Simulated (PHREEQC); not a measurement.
PHREEQC input (ion-association model, phreeqc.dat):

```
SOLUTION 1
  temp 90
  pressure 300
  units mol/kgw
  pH 7 charge
  S(6) 0.2625
  Cu(2) 0.0025
  Cl 0.0048
  Fe(3) 0.0016
END
```

Output (species under 1e-08 mol/kgw left out):

```
Initial solution 1.

-----------------------------Solution composition------------------------------

	Elements           Molality       Moles

	Cl                4.800e-03   4.800e-03
	Cu(2)             2.500e-03   2.500e-03
	Fe(3)             1.600e-03   1.600e-03
	S(6)              2.625e-01   2.625e-01

----------------------------Description of solution----------------------------

                                       pH  =   0.689      Charge balance
                                       pe  =   4.000
    Specific Conductance (µS/cm,  90°C)  = 219503
                        Density (g/cm³)  =   0.99403
                               Volume (L)  =   1.03233
                        Activity of water  =   0.991
                 Ionic strength (mol/kgw)  =   2.875e-01
                       Mass of water (kg)  =   1.000e+00
                 Total alkalinity (eq/kg)  =  -5.232e-01
                       Temperature (°C)  =  90.00
                           Pressure (atm)  = 300.00
                  Electrical balance (eq)  =   6.280e-12
 Percent error, 100*(Cat-|An|)/(Cat+|An|)  =   0.00
                               Iterations  =  16
                                  Total H  = 1.115325e+02
                                  Total O  = 5.655623e+01

----------------------------Distribution of species----------------------------

                                               Log       Log       Log    mole V
   Species          Molality    Activity  Molality  Activity     Gamma  cm³/mol

   H+              2.676e-01   2.046e-01    -0.573    -0.689    -0.117      0.00
   H2O             5.551e+01   9.909e-01     1.744    -0.004     0.000     18.41
Cl            4.800e-03
   Cl-             4.695e-03   3.099e-03    -2.328    -2.509    -0.180     17.88
   CuCl+           9.553e-05   6.340e-05    -4.020    -4.198    -0.178     -6.86
   FeCl+2          8.959e-06   2.032e-06    -5.048    -5.692    -0.644     (0)
   CuCl2           9.730e-08   1.040e-07    -7.012    -6.983     0.029     70.03
Cu(2)         2.500e-03
   Cu+2            2.156e-03   5.563e-04    -2.666    -3.255    -0.588    -24.58
   CuSO4           2.488e-04   2.659e-04    -3.604    -3.575     0.029     17.28
   CuCl+           9.553e-05   6.340e-05    -4.020    -4.198    -0.178     -6.86
   CuCl2           9.730e-08   1.040e-07    -7.012    -6.983     0.029     70.03
Fe(3)         1.600e-03
   FeHSO4+2        1.087e-03   2.709e-04    -2.964    -3.567    -0.603     (0)
   FeSO4+          4.264e-04   2.942e-04    -3.370    -3.531    -0.161     (0)
   Fe+3            3.747e-05   3.342e-06    -4.426    -5.476    -1.050     (0)
   Fe(SO4)2-       2.765e-05   1.954e-05    -4.558    -4.709    -0.151     (0)
   FeOH+2          1.283e-05   2.910e-06    -4.892    -5.536    -0.644     (0)
   FeCl+2          8.959e-06   2.032e-06    -5.048    -5.692    -0.644     (0)
   Fe(OH)2+        6.074e-08   4.249e-08    -7.217    -7.372    -0.155     (0)
S(6)          2.625e-01
   HSO4-           2.513e-01   1.776e-01    -0.600    -0.751    -0.151     41.15
   SO4-2           9.338e-03   2.063e-03    -2.030    -2.686    -0.656     17.73
   FeHSO4+2        1.087e-03   2.709e-04    -2.964    -3.567    -0.603     (0)
   FeSO4+          4.264e-04   2.942e-04    -3.370    -3.531    -0.161     (0)
   CuSO4           2.488e-04   2.659e-04    -3.604    -3.575     0.029     17.28
   Fe(SO4)2-       2.765e-05   1.954e-05    -4.558    -4.709    -0.151     (0)

------------------------------Saturation indices-------------------------------

  Phase               SI** log IAP   log K(363 K, 300 atm)

  Fe(OH)3(a)       -8.07     -3.42    4.65  Fe(OH)3
  Goethite         -0.45     -3.42   -2.97  FeOOH
  H2(g)            -9.64    -12.88   -3.24  H2
  H2O(g)           -0.09     -0.00    0.08  H2O
  Hematite          1.33     -6.83   -8.16  Fe2O3
  O2(g)           -46.37    -49.63   -3.26  O2

**For a gas, SI = log10(fugacity). Fugacity = pressure * phi / 1 atm.
  For ideal gases, phi = 1.
```

Precipitation was switched off in this run. Saturation is exceeded, for instance for Hematite (slow to form); the values hold only as long as no solid forms. Species that the database lacks are ignored. Under pressure, the constants of complexes without a molar volume in the database are unreliable. Away from 25 °C the constants follow the database's enthalpies or fits; those with neither stay at their 25 °C values. Rows of some solids may be left out of the saturation table. The pe isn't typed and stays at its default of 4, so the indices of metals, sulfur and redox gases mean little. Solids whose constants lack an enthalpy keep their 25 °C log K in the table. Solids without a molar volume get a wrong pressure term in the table.
